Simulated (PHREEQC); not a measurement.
Part of a PHREEQC output (ion-association model, wateq4f.dat) (species under 1e-09 mol/kgw left out):

```
Initial solution 1.

-----------------------------Solution composition------------------------------

	Elements           Molality       Moles

	Na                7.800e-02   7.800e-02
	S(6)              2.280e-02   2.280e-02
	Zn                1.900e-02   1.900e-02

----------------------------Description of solution----------------------------

                                       pH  =  12.047      Charge balance
                                       pe  =   4.000
                        Activity of water  =   0.998
                 Ionic strength (mol/kgw)  =   9.969e-02
                       Mass of water (kg)  =   1.000e+00
                 Total alkalinity (eq/kg)  =   7.040e-02
                       Temperature (°C)  =  22.00
                  Electrical balance (eq)  =   1.894e-11
 Percent error, 100*(Cat-|An|)/(Cat+|An|)  =   0.00
                               Iterations  =   9
                                  Total H  = 1.110828e+02
                                  Total O  = 5.566782e+01

----------------------------Distribution of species----------------------------

                                               Log       Log       Log    mole V
   Species          Molality    Activity  Molality  Activity     Gamma  cm³/mol

   OH-             1.159e-02   8.843e-03    -1.936    -2.053    -0.118     (0)
   H2O             5.551e+01   9.978e-01     1.744    -0.001     0.000     18.06
Na            7.800e-02
   Na+             7.524e-02   5.897e-02    -1.124    -1.229    -0.106     (0)
   NaSO4-          2.759e-03   2.178e-03    -2.559    -2.662    -0.103     (0)
S(6)          2.280e-02
   SO4-2           2.004e-02   7.511e-03    -1.698    -2.124    -0.426     (0)
   NaSO4-          2.759e-03   2.178e-03    -2.559    -2.662    -0.103     (0)
Zn            1.900e-02
   Zn(OH)3-        1.198e-02   9.375e-03    -1.921    -2.028    -0.107     (0)
   Zn(OH)4-2       4.412e-03   1.653e-03    -2.355    -2.782    -0.426     (0)
   Zn(OH)2         2.605e-03   2.665e-03    -2.584    -2.574     0.010     (0)
   ZnOH+           2.119e-07   1.658e-07    -6.674    -6.780    -0.107     (0)

------------------------------Saturation indices-------------------------------

  Phase               SI** log IAP   log K(295 K,   1 atm)

  Bianchite       -10.13    -11.90   -1.76  ZnSO4:6H2O
  Goslarite        -9.91    -11.90   -1.98  ZnSO4:7H2O
  H2(g)           -32.09    -35.23   -3.14  H2
  H2O(g)           -1.59     -0.00    1.59  H2O
  Mirabilite       -3.34     -4.59   -1.26  Na2SO4:10H2O
  O2(g)           -20.03    -22.90   -2.87  O2
  Thenardite       -4.41     -4.58   -0.17  Na2SO4
  Zincite(c)        3.02     14.33   11.30  ZnO
  Zincosite       -15.04    -11.89    3.15  ZnSO4
  Zn(OH)2-a         1.88     14.33   12.45  Zn(OH)2
  Zn(OH)2-b         2.58     14.33   11.75  Zn(OH)2
  Zn(OH)2-c         2.13     14.33   12.20  Zn(OH)2
  Zn(OH)2-e         2.83     14.33   11.50  Zn(OH)2
  Zn(OH)2-g         2.62     14.33   11.71  Zn(OH)2
  Zn2(OH)2SO4      -5.07      2.43    7.50  Zn2(OH)2SO4
  Zn3O(SO4)2      -28.94     -9.46   19.48  ZnO:2ZnSO4
  Zn4(OH)6SO4       2.69     31.09   28.40  Zn4(OH)6SO4
  ZnMetal         -43.80    -17.77   26.03  Zn
  ZnO(a)            3.02     14.33   11.31  ZnO
  ZnSO4:H2O       -11.40    -11.89   -0.49  ZnSO4:H2O

**For a gas, SI = log10(fugacity). Fugacity = pressure * phi / 1 atm.
  For ideal gases, phi = 1.
```

Q: What share of the Zn does its main species hold, and what mean charge does dissolved Zn carry?

A: Zn(OH)3- holds 63 % of the Zn; over all its species the charge per Zn is -1.10.

Precipitation was switched off in this run. Examples of supersaturated solids here: Zn(OH)2-e, Zn(OH)2-a. Others may be too. Rows of some solids may be left out of the saturation table. The pe isn't typed and stays at its default of 4, so the indices of metals, sulfur and redox gases mean little.
